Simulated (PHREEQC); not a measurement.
PHREEQC input (ion-association model, phreeqc.dat):

```
SOLUTION 1
  temp 25
  units mol/kgw
  pH 7 charge
  F 0.17484
  N(-3) 0.018
  Si 0.023
  B 0.00021
  S(6) 0.0009
END
```

Output (species under 1e-12 mol/kgw left out):

```
Initial solution 1.

-----------------------------Solution composition------------------------------

	Elements           Molality       Moles

	B                 2.100e-04   2.100e-04
	F                 1.748e-01   1.748e-01
	N(-3)             1.800e-02   1.800e-02
	S(6)              9.000e-04   9.000e-04
	Si                2.300e-02   2.300e-02

----------------------------Description of solution----------------------------

                                       pH  =   1.587      Charge balance
                                       pe  =   4.000
    Specific Conductance (µS/cm,  25°C)  = 10437
                        Density (g/cm³)  =   0.99970
                               Volume (L)  =   1.00475
                        Activity of water  =   0.998
                 Ionic strength (mol/kgw)  =   7.217e-02
                       Mass of water (kg)  =   1.000e+00
                 Total alkalinity (eq/kg)  =  -1.586e-01
                       Temperature (°C)  =  25.00
                  Electrical balance (eq)  =   3.469e-17
 Percent error, 100*(Cat-|An|)/(Cat+|An|)  =   0.00
                               Iterations  =  12
                                  Total H  = 1.111504e+02
                                  Total O  = 5.550982e+01

----------------------------Distribution of species----------------------------

                                               Log       Log       Log    mole V
   Species          Molality    Activity  Molality  Activity     Gamma  cm³/mol

   H+              3.083e-02   2.586e-02    -1.511    -1.587    -0.076      0.00
   H2O             5.551e+01   9.982e-01     1.744    -0.001     0.000     18.07
B             2.100e-04
   BF4-            2.077e-04   1.661e-04    -3.683    -3.780    -0.097     (0)
   BF3OH-          2.173e-06   1.738e-06    -5.663    -5.760    -0.097     (0)
   BF2(OH)2-       8.445e-08   6.755e-08    -7.073    -7.170    -0.097     (0)
   H3BO3           7.328e-08   7.451e-08    -7.135    -7.128     0.007     39.23
   BF(OH)3-        3.359e-11   2.687e-11   -10.474   -10.571    -0.097     (0)
F             1.748e-01
   HF              3.454e-02   3.512e-02    -1.462    -1.454     0.007     12.50
   SiF6-2          2.300e-02   9.582e-03    -1.638    -2.019    -0.380     43.47
   F-              1.153e-03   9.058e-04    -2.938    -3.043    -0.105     -1.09
   BF4-            2.077e-04   1.661e-04    -3.683    -3.780    -0.097     (0)
   HF2-            1.526e-04   1.221e-04    -3.816    -3.913    -0.097     22.28
   BF3OH-          2.173e-06   1.738e-06    -5.663    -5.760    -0.097     (0)
   BF2(OH)2-       8.445e-08   6.755e-08    -7.073    -7.170    -0.097     (0)
   BF(OH)3-        3.359e-11   2.687e-11   -10.474   -10.571    -0.097     (0)
N(-3)         1.800e-02
   NH4+            1.797e-02   1.387e-02    -1.746    -1.858    -0.112     18.14
   NH4SO4-         3.478e-05   2.782e-05    -4.459    -4.556    -0.097     38.01
   NH3             3.007e-10   3.058e-10    -9.522    -9.515     0.007     24.42
S(6)          9.000e-04
   HSO4-           4.891e-04   3.913e-04    -3.311    -3.408    -0.097     40.49
   SO4-2           3.761e-04   1.556e-04    -3.425    -3.808    -0.383     15.41
   NH4SO4-         3.478e-05   2.782e-05    -4.459    -4.556    -0.097     38.01
Si            2.300e-02
   SiF6-2          2.300e-02   9.582e-03    -1.638    -2.019    -0.380     43.47
   H4SiO4          2.504e-08   2.546e-08    -7.601    -7.594     0.007     52.08

------------------------------Saturation indices-------------------------------

  Phase               SI** log IAP   log K(298 K,   1 atm)

  Chalcedony       -4.04     -7.59   -3.55  SiO2
  H2(g)           -11.22    -14.32   -3.10  H2
  H2O(g)           -1.50     -0.00    1.50  H2O
  NH3(g)          -11.31     -9.51    1.80  NH3
  O2(g)           -60.84    -63.73   -2.89  O2
  Quartz           -3.61     -7.59   -3.98  SiO2
  SiO2(a)          -4.88     -7.59   -2.71  SiO2

**For a gas, SI = log10(fugacity). Fugacity = pressure * phi / 1 atm.
  For ideal gases, phi = 1.
```

This is a speciation only: nothing precipitates in the calculation. Complexes and solids missing from the database can't appear. SiF6-2 is the database's only silicon fluoride. Real BF4- forms and hydrolyses slowly; the run takes it at equilibrium. Rows of some solids may be left out of the saturation table. The pe isn't typed and stays at its default of 4, so the indices of metals, sulfur and redox gases mean little. The printed conductance leaves out ions that have no diffusion coefficient in the database.
